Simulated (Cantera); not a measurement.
Input (Python, Cantera):

```python
import numpy as np
import cantera as ct

gas = ct.Solution("gri30.yaml")
gas.TPX = 1800, 500000, {'CH4': 1, 'O2': 3.39, 'N2': 12.7}
reactor = ct.IdealGasReactor(gas, energy="on", clone=False)
net = ct.ReactorNet([reactor])
net.rtol, net.atol = 1e-08, 1e-16
show = ['CH4', 'O2', 'HO2', 'H2O2', 'HCO', 'CH2O']
times = np.geomspace(2e-06, 0.2, 16)

steps = ct.SolutionArray(gas, extra=["t"])
rows = []
print(f"{'t/s':>10s}{'T/K':>9s}{'P/Pa':>11s}" + "".join(f"{s:>11s}" for s in show))
for t in times:
    while net.time < t:
        t_next = net.step()
        steps.append(gas.state, t=t_next)
    rows.append([np.interp(t, steps.t, y) for y in (steps.T, steps.P, *steps(*show).X.T)])
    print(f"{t:10.3e}{rows[-1][0]:9.1f}{rows[-1][1]:11.4g}" + "".join(f"{x:11.3e}" for x in rows[-1][2:]))
rate = np.gradient(steps.T, steps.t)
print("integrator steps:", len(steps.t))
if steps.T.max() > steps.T[0] + 200:
    print(f"time of steepest temperature rise: {steps.t[rate.argmax()]:.4e} s")
gas.TPX = 1800, 500000, {'CH4': 1, 'O2': 3.39, 'N2': 12.7}
gas.equilibrate("UV")
print(f"equilibrium (UV): T = {gas.T:.1f} K  " + "  ".join(f"{s} {gas[s].X[0]:.3e}" for s in show))
```

Result:

```
       t/s      T/K       P/Pa        CH4         O2        HO2       H2O2        HCO       CH2O
 2.000e-06   1799.7  4.999e+05  5.843e-02  1.983e-01  8.845e-06  1.214e-07  9.005e-10  7.033e-06
 4.309e-06   1799.5  4.999e+05  5.827e-02  1.983e-01  1.791e-05  2.693e-07  7.345e-09  4.048e-05
 9.283e-06   1800.4  5.002e+05  5.752e-02  1.979e-01  3.881e-05  6.668e-07  1.018e-07  2.668e-04
 2.000e-05   1847.5  5.146e+05  4.853e-02  1.910e-01  2.459e-04  7.017e-06  6.339e-06  2.347e-03
 4.309e-05   2929.2   8.31e+05  4.650e-16  7.888e-02  2.996e-05  1.233e-06  2.773e-08  2.010e-10
 9.283e-05   2922.2  8.286e+05  4.564e-16  7.642e-02  2.892e-05  1.206e-06  2.672e-08  1.965e-10
 2.000e-04   2911.1  8.249e+05  4.440e-16  7.298e-02  2.739e-05  1.162e-06  2.553e-08  1.910e-10
 4.309e-04   2901.8  8.219e+05  4.338e-16  7.013e-02  2.614e-05  1.125e-06  2.458e-08  1.865e-10
 9.283e-04   2898.9  8.209e+05  4.306e-16  6.925e-02  2.575e-05  1.114e-06  2.429e-08  1.852e-10
 2.000e-03   2898.8  8.209e+05  4.305e-16  6.920e-02  2.573e-05  1.113e-06  2.427e-08  1.851e-10
 4.309e-03   2898.8  8.209e+05  4.305e-16  6.920e-02  2.573e-05  1.113e-06  2.427e-08  1.851e-10
 9.283e-03   2898.8  8.209e+05  4.305e-16  6.920e-02  2.573e-05  1.113e-06  2.427e-08  1.851e-10
 2.000e-02   2898.8  8.209e+05  4.305e-16  6.920e-02  2.573e-05  1.113e-06  2.427e-08  1.851e-10
 4.309e-02   2898.8  8.209e+05  4.305e-16  6.920e-02  2.573e-05  1.113e-06  2.427e-08  1.851e-10
 9.283e-02   2898.8  8.209e+05  4.305e-16  6.920e-02  2.573e-05  1.113e-06  2.427e-08  1.851e-10
 2.000e-01   2898.8  8.209e+05  4.305e-16  6.920e-02  2.573e-05  1.113e-06  2.427e-08  1.851e-10
integrator steps: 1644
time of steepest temperature rise: 2.5357e-05 s
equilibrium (UV): T = 2898.8 K  CH4 5.973e-16  O2 6.920e-02  HO2 2.573e-05  H2O2 1.113e-06  HCO 2.427e-08  CH2O 1.851e-10
```

Model: GRI-Mech 3.0 (53 species, 325 reactions), integrated in Cantera.
